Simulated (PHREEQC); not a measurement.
PHREEQC input (ion-association model, wateq4f.dat):

```
SOLUTION 1
  temp 25
  units mol/kgw
  pH 7 charge
  Cl 0.053
  S(6) 0.3339
  Al 0.22
  Mg 0.0039
  C(4) 1 CO2(g) -2
END
```

Output (species under 1e-08 mol/kgw left out):

```
Initial solution 1.

-----------------------------Solution composition------------------------------

	Elements           Molality       Moles

	Al                2.200e-01   2.200e-01
	C(4)              3.124e-04   3.124e-04  Equilibrium with CO2(g)
	Cl                5.300e-02   5.300e-02
	Mg                3.900e-03   3.900e-03
	S(6)              3.339e-01   3.339e-01

----------------------------Description of solution----------------------------

                                       pH  =   1.760      Charge balance
                                       pe  =   4.000
                        Activity of water  =   0.993
                 Ionic strength (mol/kgw)  =   3.734e-01
                       Mass of water (kg)  =   1.000e+00
                 Total alkalinity (eq/kg)  =  -5.300e-02
                       Total CO2 (mol/kg)  =   3.124e-04
                       Temperature (°C)  =  25.00
                  Electrical balance (eq)  =  -3.965e-14
 Percent error, 100*(Cat-|An|)/(Cat+|An|)  =  -0.00
                               Iterations  =  19
                                  Total H  = 1.110654e+02
                                  Total O  = 5.684245e+01

----------------------------Distribution of species----------------------------

                                               Log       Log       Log    mole V
   Species          Molality    Activity  Molality  Activity     Gamma  cm³/mol

   H+              2.244e-02   1.738e-02    -1.649    -1.760    -0.111      0.00
   H2O             5.551e+01   9.935e-01     1.744    -0.003     0.000     18.07
Al            2.200e-01
   AlSO4+          1.404e-01   9.629e-02    -0.853    -1.016    -0.164     (0)
   Al(SO4)2-       5.416e-02   3.715e-02    -1.266    -1.430    -0.164     (0)
   Al+3            2.493e-02   2.496e-03    -1.603    -2.603    -0.999     (0)
   AlHSO4+2        5.207e-04   1.484e-04    -3.283    -3.829    -0.545     (0)
   AlOH+2          5.620e-06   1.418e-06    -5.250    -5.848    -0.598     (0)
C(4)          3.124e-04
   CO2             3.124e-04   3.405e-04    -3.505    -3.468     0.037     (0)
   HCO3-           1.222e-08   8.658e-09    -7.913    -8.063    -0.150     (0)
Cl            5.300e-02
   Cl-             5.300e-02   3.522e-02    -1.276    -1.453    -0.177     (0)
Mg            3.900e-03
   Mg+2            2.171e-03   6.589e-04    -2.663    -3.181    -0.518     (0)
   MgSO4           1.729e-03   1.884e-03    -2.762    -2.725     0.037     (0)
S(6)          3.339e-01
   AlSO4+          1.404e-01   9.629e-02    -0.853    -1.016    -0.164     (0)
   Al(SO4)2-       5.416e-02   3.715e-02    -1.266    -1.430    -0.164     (0)
   SO4-2           5.290e-02   1.220e-02    -1.277    -1.914    -0.637     (0)
   HSO4-           3.005e-02   2.061e-02    -1.522    -1.686    -0.164     (0)
   MgSO4           1.729e-03   1.884e-03    -2.762    -2.725     0.037     (0)
   AlHSO4+2        5.207e-04   1.484e-04    -3.283    -3.829    -0.545     (0)

------------------------------Saturation indices-------------------------------

  Phase               SI** log IAP   log K(298 K,   1 atm)

  Al(OH)3(a)       -8.13      2.67   10.80  Al(OH)3
  Basaluminite    -17.45      5.25   22.70  Al4(OH)10SO4
  Boehmite         -5.91      2.67    8.58  AlOOH
  Brucite         -16.51      0.33   16.84  Mg(OH)2
  CO2(g)           -2.00     -3.47   -1.47  CO2
  Diaspore         -4.21      2.67    6.88  AlOOH
  Epsomite         -2.97     -5.11   -2.14  MgSO4:7H2O
  Gibbsite         -5.44      2.67    8.11  Al(OH)3
  H2(g)           -11.52    -14.67   -3.15  H2
  H2O(g)           -1.51     -0.00    1.51  H2O
  Jurbanite         0.47     -2.76   -3.23  AlOHSO4
  Magnesite       -11.78    -19.81   -8.03  MgCO3
  O2(g)           -60.15    -63.05   -2.89  O2

**For a gas, SI = log10(fugacity). Fugacity = pressure * phi / 1 atm.
  For ideal gases, phi = 1.
```

This is a speciation only: nothing precipitates in the calculation. Complexes and solids missing from the database can't appear. Rows of some solids may be left out of the saturation table. The pe isn't typed and stays at its default of 4, so the indices of metals, sulfur and redox gases mean little.
